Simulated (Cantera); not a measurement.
Mixture: C2H4 : O2 : N2 = 1 : 5.66 : 21.3 (molar parts), at 1000000 Pa, adiabatic and at constant pressure. Ignition delay is the time to a rise of 400 K.

Model: GRI-Mech 3.0 (53 species, 325 reactions), integrated in Cantera. GRI-Mech 3.0 was tuned for natural gas; its chemistry of ethylene as a main component is partial and can be far from experiment.

Q: Predict: delay at 1175 K; delay at 1250 K; delay at 1325 K; delay at 1400 K; delay at 1475 K; delay at 1550 K; apparent activation energy between 1400 and 1550 K.

A: 
| Item | Result |
|---|---|
| delay at 1175 K | 1.78 ms |
| delay at 1250 K | 0.304 ms |
| delay at 1325 K | 62.9 µs |
| delay at 1400 K | 18.1 µs |
| delay at 1475 K | 8.52 µs |
| delay at 1550 K | 5.17 µs |
| apparent activation energy between 1400 and 1550 K | 150 kJ/mol |
